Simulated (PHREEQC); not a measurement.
Part of a PHREEQC output (ion-association model, wateq4f.dat) (species under 1e-09 mol/kgw left out):

```
Initial solution 1.

-----------------------------Solution composition------------------------------

	Elements           Molality       Moles

	N(-3)             1.500e-02   1.500e-02
	Si                1.400e-06   1.400e-06

----------------------------Description of solution----------------------------

                                       pH  =  10.864      Charge balance
                                       pe  =   4.000
                        Activity of water  =   1.000
                 Ionic strength (mol/kgw)  =   5.107e-04
                       Mass of water (kg)  =   1.000e+00
                 Total alkalinity (eq/kg)  =   1.500e-02
                       Temperature (°C)  =  20.00
                  Electrical balance (eq)  =   3.631e-15
 Percent error, 100*(Cat-|An|)/(Cat+|An|)  =   0.00
                               Iterations  =   8
                                  Total H  = 1.110585e+02
                                  Total O  = 5.550673e+01

----------------------------Distribution of species----------------------------

                                               Log       Log       Log    mole V
   Species          Molality    Activity  Molality  Activity     Gamma  cm³/mol

   OH-             5.095e-04   4.966e-04    -3.293    -3.304    -0.011     (0)
   H2O             5.551e+01   9.997e-01     1.744    -0.000     0.000     18.05
N(-3)         1.500e-02
   NH3             1.449e-02   1.449e-02    -1.839    -1.839     0.000     (0)
   NH4+            5.107e-04   4.978e-04    -3.292    -3.303    -0.011     (0)
Si            1.400e-06
   H3SiO4-         1.259e-06   1.227e-06    -5.900    -5.911    -0.011     (0)
   H4SiO4          1.361e-07   1.362e-07    -6.866    -6.866     0.000     (0)
   H2SiO4-2        4.832e-09   4.367e-09    -8.316    -8.360    -0.044     (0)

------------------------------Saturation indices-------------------------------

  Phase               SI** log IAP   log K(293 K,   1 atm)

  Chalcedony       -3.26     -6.87   -3.61  SiO2
  Cristobalite     -3.21     -6.87   -3.66  SiO2
  H2(g)           -29.73    -32.86   -3.13  H2
  H2O(g)           -1.64     -0.00    1.64  H2O
  NH3(g)           -3.71     -1.84    1.87  NH3
  O2(g)           -25.45    -28.31   -2.85  O2
  Quartz           -2.81     -6.87   -4.06  SiO2
  Silicagel        -3.79     -6.87   -3.07  SiO2
  SiO2(a)          -4.11     -6.87   -2.75  SiO2

**For a gas, SI = log10(fugacity). Fugacity = pressure * phi / 1 atm.
  For ideal gases, phi = 1.
```

Question: What share of the Si does its main species hold, and what mean charge does dissolved Si carry?

Answer: H3SiO4- holds 90 % of the Si; over all its species the charge per Si is -0.91.

No solid was allowed to form. Complexes and solids missing from the database can't appear. Rows of some solids may be left out of the saturation table. The pe isn't typed and stays at its default of 4, so the indices of metals, sulfur and redox gases mean little.
